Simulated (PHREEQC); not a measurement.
Part of a PHREEQC output (ion-association model, wateq4f.dat) (species under 1e-09 mol/kgw left out):

```
Initial solution 1.

-----------------------------Solution composition------------------------------

	Elements           Molality       Moles

	Cl                2.610e-01   2.610e-01
	Cu(2)             5.000e-04   5.000e-04
	N(5)              1.520e-01   1.520e-01
	Na                1.040e-02   1.040e-02
	Pb                7.600e-02   7.600e-02
	S(6)              5.200e-03   5.200e-03

----------------------------Description of solution----------------------------

                                       pH  =   0.711      Charge balance
                                       pe  =   4.000
                        Activity of water  =   0.988
                 Ionic strength (mol/kgw)  =   3.625e-01
                       Mass of water (kg)  =   1.000e+00
                 Total alkalinity (eq/kg)  =  -2.600e-01
                       Temperature (°C)  =  66.00
                  Electrical balance (eq)  =   7.161e-14
 Percent error, 100*(Cat-|An|)/(Cat+|An|)  =   0.00
                               Iterations  =  13
                                  Total H  = 1.112724e+02
                                  Total O  = 5.598302e+01

----------------------------Distribution of species----------------------------

                                               Log       Log       Log    mole V
   Species          Molality    Activity  Molality  Activity     Gamma  cm³/mol

   H+              2.552e-01   1.944e-01    -0.593    -0.711    -0.118      0.00
   H2O             5.551e+01   9.883e-01     1.744    -0.005     0.000     18.38
Cl            2.610e-01
   Cl-             1.972e-01   1.274e-01    -0.705    -0.895    -0.190     (0)
   PbCl+           5.363e-02   3.817e-02    -1.271    -1.418    -0.148     (0)
   PbCl2           3.616e-03   3.931e-03    -2.442    -2.406     0.036     (0)
   PbCl3-          6.983e-04   4.970e-04    -3.156    -3.304    -0.148     (0)
   CuCl+           2.107e-04   1.379e-04    -3.676    -3.860    -0.184     (0)
   PbCl4-2         1.559e-04   4.000e-05    -3.807    -4.398    -0.591     (0)
   CuCl2           1.282e-05   1.393e-05    -4.892    -4.856     0.036     (0)
   CuCl3-          1.823e-08   1.193e-08    -7.739    -7.923    -0.184     (0)
Cu(2)         5.000e-04
   Cu+2            2.754e-04   6.884e-05    -3.560    -4.162    -0.602     (0)
   CuCl+           2.107e-04   1.379e-04    -3.676    -3.860    -0.184     (0)
   CuCl2           1.282e-05   1.393e-05    -4.892    -4.856     0.036     (0)
   CuSO4           1.019e-06   1.107e-06    -5.992    -5.956     0.036     (0)
   CuCl3-          1.823e-08   1.193e-08    -7.739    -7.923    -0.184     (0)
N(5)          1.520e-01
   NO3-            1.462e-01   9.070e-02    -0.835    -1.042    -0.207     (0)
   PbNO3+          5.803e-03   4.130e-03    -2.236    -2.384    -0.148     (0)
Na            1.040e-02
   Na+             1.040e-02   7.242e-03    -1.983    -2.140    -0.157     (0)
   NaSO4-          4.044e-06   2.802e-06    -5.393    -5.552    -0.159     (0)
Pb            7.600e-02
   PbCl+           5.363e-02   3.817e-02    -1.271    -1.418    -0.148     (0)
   Pb+2            1.200e-02   3.078e-03    -1.921    -2.512    -0.591     (0)
   PbNO3+          5.803e-03   4.130e-03    -2.236    -2.384    -0.148     (0)
   PbCl2           3.616e-03   3.931e-03    -2.442    -2.406     0.036     (0)
   PbCl3-          6.983e-04   4.970e-04    -3.156    -3.304    -0.148     (0)
   PbCl4-2         1.559e-04   4.000e-05    -3.807    -4.398    -0.591     (0)
   PbSO4           9.783e-05   1.063e-04    -4.010    -3.973     0.036     (0)
   Pb(SO4)2-2      1.337e-07   3.429e-08    -6.874    -7.465    -0.591     (0)
S(6)          5.200e-03
   HSO4-           4.805e-03   3.215e-03    -2.318    -2.493    -0.174     (0)
   SO4-2           2.921e-04   6.143e-05    -3.534    -4.212    -0.677     (0)
   PbSO4           9.783e-05   1.063e-04    -4.010    -3.973     0.036     (0)
   NaSO4-          4.044e-06   2.802e-06    -5.393    -5.552    -0.159     (0)
   CuSO4           1.019e-06   1.107e-06    -5.992    -5.956     0.036     (0)
   Pb(SO4)2-2      1.337e-07   3.429e-08    -6.874    -7.465    -0.591     (0)

------------------------------Saturation indices-------------------------------

  Phase               SI** log IAP   log K(339 K,   1 atm)

  Anglesite         0.88     -6.72   -7.60  PbSO4
  Antlerite       -22.16    -13.87    8.29  Cu3(OH)4SO4
  Atacamite       -12.78     -7.10    5.68  Cu2(OH)3Cl
  Brochantite     -31.96    -16.62   15.34  Cu4(OH)6SO4
  Chalcanthite     -5.89     -8.40   -2.51  CuSO4:5H2O
  Cotunnite        -0.03     -4.30   -4.27  PbCl2
  Cu(OH)2         -10.04     -2.75    7.29  Cu(OH)2
  Cu2(OH)3NO3     -14.95     -7.25    7.70  Cu2(OH)3NO3
  CuOCuSO4        -19.50    -11.12    8.38  CuO:CuSO4
  CuSO4            -9.78     -8.37    1.40  CuSO4
  H2(g)            -9.42    -12.73   -3.31  H2
  H2O(g)           -0.58     -0.01    0.58  H2O
  Halite           -4.70     -3.03    1.66  NaCl
  Langite         -29.91    -16.63   13.28  Cu4(OH)6SO4:H2O
  Larnakite        -6.97     -7.82   -0.85  PbO:PbSO4
  Litharge        -12.36     -1.09   11.27  PbO
  Massicot        -12.52     -1.09   11.42  PbO
  Melanothallite   -8.59     -5.95    2.64  CuCl2
  Minium          -58.45      6.13   64.58  Pb3O4
  Mirabilite       -9.11     -8.54    0.57  Na2SO4:10H2O
  O2(g)           -52.22    -55.30   -3.08  O2
  Pb(OH)2          -8.01     -1.10    6.91  Pb(OH)2
  Pb2O(OH)2       -28.39     -2.19   26.20  PbO:Pb(OH)2
  Pb2O3           -53.81      7.23   61.04  Pb2O3
  Pb3O2SO4        -17.47     -8.91    8.56  PbSO4:2PbO
  Pb4(OH)6SO4     -31.12    -10.02   21.10  Pb4(OH)6SO4
  Pb4O3SO4        -29.00    -10.01   18.99  PbSO4:3PbO
  PbMetal         -14.82    -10.51    4.31  Pb
  PbO:0.3H2O      -14.08     -1.10   12.98  PbO:0.33H2O
  Plattnerite     -34.71      8.32   43.03  PbO2
  Tenorite         -9.01     -2.74    6.27  CuO
  Thenardite       -8.26     -8.49   -0.23  Na2SO4

**For a gas, SI = log10(fugacity). Fugacity = pressure * phi / 1 atm.
  For ideal gases, phi = 1.
```

What share of the S does its main species hold, and what mean charge does dissolved S carry?

HSO4- holds 92 % of the S; over all its species the charge per S is -1.04.

No solid was allowed to form. Saturation is exceeded, for instance for Anglesite; the values hold only as long as no solid forms. Constants without temperature data keep their 25 °C values here. Rows of some solids may be left out of the saturation table. The pe isn't typed and stays at its default of 4, so the indices of metals, sulfur and redox gases mean little. Solids whose constants lack an enthalpy keep their 25 °C log K in the table.
